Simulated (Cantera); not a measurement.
Input (Python, Cantera) and output of one run.

```python
import numpy as np
import cantera as ct

gas_names = """
    AL ALCL ALCL2 ALCL3 ALO ALOCL ALO2 AL2 AL2CL6 AL2O AL2O2 CL CLO CL2 Mg MgCL MgCL2 MgO Mg2 O O2 O3
""".split()
cond_names = """
    AL(cr) AL(L) ALCL3(s) ALCL3(L) AL2O3(a) AL2O3(L) Mg(cr) Mg(L) MgAL2O4(s) MgAL2O4(L) MgCL2(s)
    MgCL2(L) MgO(s) MgO(L)
""".split()


def load(file, names, dense=False):
    # The tables refer to 1 bar. Condensed volumes are neglected.
    table = {s.name: s for s in ct.Species.list_from_file(file)}
    out = []
    for n in names:
        d = dict(table[n].input_data)
        d["thermo"] = dict(d["thermo"], **{"reference-pressure": 1e5})
        if dense:
            d["equation-of-state"] = {"model": "constant-volume", "density": "1e6 g/cm^3"}
        out.append(ct.Species.from_dict(d))
    return out


gas = ct.Solution(thermo="ideal-gas", species=load("nasa_gas.yaml", gas_names))
cond = {s.name: ct.Solution(thermo="fixed-stoichiometry", species=[s], name=s.name)
        for s in load("nasa_condensed.yaml", cond_names, dense=True)}
atoms = {
    'Al2O3': {'AL': 2, 'O': 3},
    'MgCl2': {'Mg': 1, 'CL': 2},
    'O2': {'O': 2},
}
top_T = {}  # K; cautious upper limits of use, not melting points


def equilibrate(T, P, feed):
    n = {}
    for name, mol in feed.items():
        for a, k in atoms[name].items():
            n[a] = n.get(a, 0.0) + k * mol
    gas.TPX = T, P, n
    mass = sum(n.values()) * gas.mean_molecular_weight
    gas.equilibrate("TP")
    valid = [c for c in cond.values() if c.min_temp <= T <= top_T.get(c.name, c.max_temp)]
    mix = ct.Mixture([(gas, mass / gas.mean_molecular_weight)] + [(c, 0.0) for c in valid])
    mix.T, mix.P = T, P
    mix.equilibrate("TP", solver="vcs", rtol=1e-11, max_steps=5000)
    return mix


results = []
feed = {'Al2O3': 1, 'MgCl2': 0.39, 'O2': 0.12}  # mol
P = 133.322  # Pa
for T in [875, 1025, 1175, 1325, 1475, 1625, 1775, 1925]:
    mix = equilibrate(T, P, feed)
    results.append((T, P, feed, dict(zip(mix.species_names, mix.species_moles))))

top = {s: max(r[3][s] / sum(r[3][g] for g in gas_names) for r in results) for s in gas_names}
cols = sorted((s for s in top if top[s] > 1e-05), key=lambda s: -top[s])[:8]
seen = [c for c in cond_names if any(r[3].get(c, 0) > 1e-12 for r in results)]
print("log10 of partial pressures in bar; condensed amounts in mol")
print(f"{'T/K':>10s}" + "".join(f"{s[:9]:>10s}" for s in cols + seen))
for T, P, feed, n in results:
    ng = sum(n[g] for g in gas_names)
    print(f"{T:10.4g}" + "".join(f"{np.log10(max(n[s] / ng * P / 1e5, 1e-99)):10.3f}" for s in cols)
          + "".join(f"{n.get(c, 0):10.4g}" for c in seen))
```

Result:

```
log10 of partial pressures in bar; condensed amounts in mol
       T/K       CL2        CL     MgCL2     ALCL3        O2         O     ALOCL      MgCL  AL2O3(a) MgAL2O4(s  MgCL2(s)  MgCL2(L)
       875    -2.877    -5.775    -5.459    -6.240   -10.144   -16.759   -19.718   -21.423    0.7598    0.2402    0.1492         0
      1025    -3.047    -4.776    -3.476    -4.067   -10.481   -14.722   -15.484   -16.337    0.7145    0.2741         0   0.02727
      1175    -3.124    -4.003    -3.348    -4.464    -7.959   -11.815   -13.011   -13.929    0.7394    0.2555         0         0
      1325    -3.273    -3.448    -3.366    -4.937    -5.976    -9.548   -11.160   -12.143    0.7529    0.2451         0         0
      1475    -3.674    -3.145    -3.411    -5.350    -4.924    -8.004    -9.704   -10.612     0.766     0.233         0         0
      1625    -4.306    -3.049    -3.434    -5.655    -4.725    -7.073    -8.510    -9.201     0.775    0.2245         0         0
      1775    -4.940    -3.022    -3.451    -5.895    -4.803    -6.421    -7.518    -7.974    0.7736    0.2261         0         0
      1925    -5.501    -3.012    -3.464    -6.085    -4.945    -5.907    -6.680    -6.926    0.7703    0.2295         0         0
```

Cantera equilibrium calculation (NASA polynomials, part measured and part estimated; ideal gas, pure solids and liquids). Mutual solubility and eutectic melting of coexisting phases are not modelled. The tables' values for AlCl2 are old estimates; treat these amounts as uncertain. Condensed phases not in the tables: AlOCl, alloys, solid solutions and most ternary compounds.
